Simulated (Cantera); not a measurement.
Input: 1 mol SF6, 3.4 mol O2, 0.07 mol H2, at 74.0 Pa.

Cantera equilibrium calculation (NASA polynomials, part measured and part estimated; ideal gas, pure solids and liquids). Candidate condensed phases: H2O, H2SO4, S; 43 gas species. The tables' values for SOF2, SF3 are old estimates; treat these amounts as uncertain. The numbers say what is thermodynamically allowed, not how fast it happens.

Q: At 1450 K, list the 5 most abundant gas species with their mole fractions, and the condensed phases.

A: F 0.541, O2 0.314, SO2F2 0.0873, SO2 0.0250, HF 0.0178. Condensed: gas only.
